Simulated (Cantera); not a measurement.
What does this Cantera script print?

```python
import numpy as np
import cantera as ct

gas = ct.Solution("gri30.yaml")
gas.TPX = 348, 230000, {'C2H4': 1, 'O2': 5.88, 'N2': 21.2}
inlet = ct.Reservoir(gas, clone=True)
gas.equilibrate("HP")  # start burning
reactor = ct.IdealGasConstPressureReactor(gas, energy="on", clone=False)
exhaust = ct.Reservoir(gas, clone=True)
tau = [0.038, 0.02, 0.011, 0.0056, 0.003, 0.0016, 0.00082, 0.00043, 0.00023, 0.00012, 6.3e-05][0]
for a, b in ((inlet, reactor), (reactor, exhaust)):
    ct.MassFlowController(a, b, mdot=lambda t: reactor.mass / tau)
net = ct.ReactorNet([reactor])
show = ['C2H4', 'O2', 'H2', 'CH2O', 'C2H', 'HO2']

rows = []
print(f"{'tau/s':>10s}{'T/K':>9s}" + "".join(f"{s:>11s}" for s in show))
for tau in [0.038, 0.02, 0.011, 0.0056, 0.003, 0.0016, 0.00082, 0.00043, 0.00023, 0.00012, 6.3e-05]:
    net.initial_time = 0.0
    net.advance(30 * tau)
    before = gas.X
    net.advance(40 * tau)
    drift = np.max(np.abs(gas.X - before) / (gas.X + 1e-9))
    rows.append([gas.T, *gas[show].X, drift])
    print(f"{tau:10.3e}{gas.T:9.1f}" + "".join(f"{x:11.3e}" for x in gas[show].X))
```

It prints:

```
     tau/s      T/K       C2H4         O2         H2       CH2O        C2H        HO2
 3.800e-02   1692.3  1.040e-05  1.026e-01  4.529e-05  7.158e-07  1.312e-09  3.126e-06
 2.000e-02   1688.7  1.511e-05  1.027e-01  6.836e-05  1.135e-06  1.894e-09  4.646e-06
 1.100e-02   1684.0  2.128e-05  1.028e-01  1.002e-04  1.750e-06  2.609e-09  6.727e-06
 5.600e-03   1676.2  3.123e-05  1.030e-01  1.538e-04  2.868e-06  3.648e-09  1.019e-05
 3.000e-03   1665.6  4.467e-05  1.034e-01  2.268e-04  4.560e-06  4.840e-09  1.488e-05
 1.600e-03   1650.0  6.486e-05  1.039e-01  3.320e-04  7.343e-06  6.242e-09  2.169e-05
 8.200e-04   1625.3  9.951e-05  1.050e-01  4.910e-04  1.242e-05  7.868e-09  3.233e-05
 4.300e-04   1589.3  1.604e-04  1.068e-01  7.085e-04  2.147e-05  9.380e-09  4.813e-05
 2.300e-04   1533.8  2.931e-04  1.101e-01  1.026e-03  4.019e-05  1.047e-08  7.485e-05
 1.200e-04    348.0  3.561e-02  2.094e-01 -1.315e-16 -3.542e-17 -8.877e-49 -6.404e-18
 6.300e-05    348.0  3.561e-02  2.094e-01  1.006e-20  2.711e-21  6.824e-62  4.901e-22
```

Cantera simulation using GRI-Mech 3.0 (53 species, 325 reactions); the numbers are that mechanism's predictions, not measurements. GRI-Mech 3.0 was tuned for natural gas; its chemistry of ethylene as a main component is partial and can be far from experiment.
